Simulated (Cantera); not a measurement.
# Adiabatic ignition

An adiabatic, constant-volume homogeneous reactor starts with 2.85 % C₂H₄, 20.4 % O₂, 76.8 % N₂, equivalence ratio 0.42, at 1523 K and 10.0 bar.

Model: GRI-Mech 3.0 (53 species, 325 reactions), integrated in Cantera. GRI-Mech 3.0 was tuned for natural gas; its chemistry of ethylene as a main component is partial and can be far from experiment.

```csv
t (s),T (K),P (bar),x C₂H₄,x O₂,x O,x H₂O,x NO,x CH₃
2.00e-6,1523,10.00,0.0285,0.204,7.34e-8,3.90e-7,<1e-12,4.99e-7
8.05e-6,2378,16.0,<1e-12,0.123,0.00913,0.0481,2.61e-5,3.41e-11
3.24e-5,2676,17.7,<1e-12,0.116,0.00266,0.0525,0.000737,<1e-12
0.000130,2671,17.6,<1e-12,0.115,0.00258,0.0525,0.00322,<1e-12
0.000525,2655,17.5,<1e-12,0.111,0.00238,0.0527,0.0103,<1e-12
0.00211,2636,17.4,<1e-12,0.107,0.00216,0.0530,0.0189,<1e-12
0.00851,2633,17.4,<1e-12,0.107,0.00213,0.0530,0.0201,<1e-12
0.0343,2633,17.4,<1e-12,0.107,0.00213,0.0530,0.0201,<1e-12
0.138,2633,17.4,<1e-12,0.107,0.00213,0.0530,0.0201,<1e-12
0.555,2633,17.4,<1e-12,0.107,0.00213,0.0530,0.0201,<1e-12
2.24,2633,17.4,<1e-12,0.107,0.00213,0.0530,0.0201,<1e-12
9.00,2633,17.4,<1e-12,0.107,0.00213,0.0530,0.0201,<1e-12
```
x: mole fraction; the columns are a selection and need not sum to one.

```
Item                                                                 Value
---------------------------------  ---------------------------------------
time of steepest temperature rise                                  6.45 µs
temperature at 9.00 s                                               2633 K
equilibrium temperature                                             2633 K
x(C₂H₄) at 9.00 s                    <1e-12 (gas-phase equilibrium <1e-12)
x(O₂) at 9.00 s                        0.107 (gas-phase equilibrium 0.107)
x(O) at 9.00 s                     0.00213 (gas-phase equilibrium 0.00213)
```
